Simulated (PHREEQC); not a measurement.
PHREEQC input (ion-association model, phreeqc.dat):

```
SOLUTION 1
  temp 38
  pressure 300
  units mmol/kgw
  pH 7 charge
  B 48
  Cl 0.1
  Li 0.1
END
```

Output (species under 1e-08 mol/kgw left out):

```
Initial solution 1.

-----------------------------Solution composition------------------------------

	Elements           Molality       Moles

	B                 4.800e-02   4.800e-02
	Cl                1.000e-04   1.000e-04
	Li                1.000e-04   1.000e-04

----------------------------Description of solution----------------------------

                                       pH  =   5.130      Charge balance
                                       pe  =   4.000
    Specific Conductance (µS/cm,  38°C)  = 18
                        Density (g/cm³)  =   1.00688
                               Volume (L)  =   0.99612
                        Activity of water  =   0.999
                 Ionic strength (mol/kgw)  =   1.075e-04
                       Mass of water (kg)  =   1.000e+00
                 Total alkalinity (eq/kg)  =  -8.657e-14
                       Temperature (°C)  =  38.00
                           Pressure (atm)  = 300.00
                  Electrical balance (eq)  =   8.657e-14
 Percent error, 100*(Cat-|An|)/(Cat+|An|)  =   0.00
                               Iterations  =   7
                                  Total H  = 1.111564e+02
                                  Total O  = 5.565022e+01

----------------------------Distribution of species----------------------------

                                               Log       Log       Log    mole V
   Species          Molality    Activity  Molality  Activity     Gamma  cm³/mol

   H+              7.498e-06   7.409e-06    -5.125    -5.130    -0.005      0.00
   H2O             5.551e+01   9.992e-01     1.744    -0.000     0.000     17.91
B             4.800e-02
   H3BO3           4.799e-02   4.799e-02    -1.319    -1.319     0.000     39.18
   H2BO3-          7.493e-06   7.403e-06    -5.125    -5.131    -0.005     (0)
Cl            1.000e-04
   Cl-             1.000e-04   9.879e-05    -4.000    -4.005    -0.005     18.38
Li            1.000e-04
   Li+             1.000e-04   9.880e-05    -4.000    -4.005    -0.005     -1.10

------------------------------Saturation indices-------------------------------

  Phase               SI** log IAP   log K(311 K, 300 atm)

  H2(g)           -18.34    -21.61   -3.27  H2
  H2O(g)           -1.09     -0.00    1.09  H2O
  O2(g)           -42.28    -45.41   -3.13  O2

**For a gas, SI = log10(fugacity). Fugacity = pressure * phi / 1 atm.
  For ideal gases, phi = 1.
```

This is a speciation only: nothing precipitates in the calculation. Species that the database lacks are ignored. Under pressure, the constants of complexes without a molar volume in the database are unreliable. Constants without temperature data keep their 25 °C values here. Rows of some solids may be left out of the saturation table. The pe isn't typed and stays at its default of 4, so the indices of metals, sulfur and redox gases mean little. The printed conductance leaves out ions that have no diffusion coefficient in the database. Solids whose constants lack an enthalpy keep their 25 °C log K in the table. Solids without a molar volume get a wrong pressure term in the table.
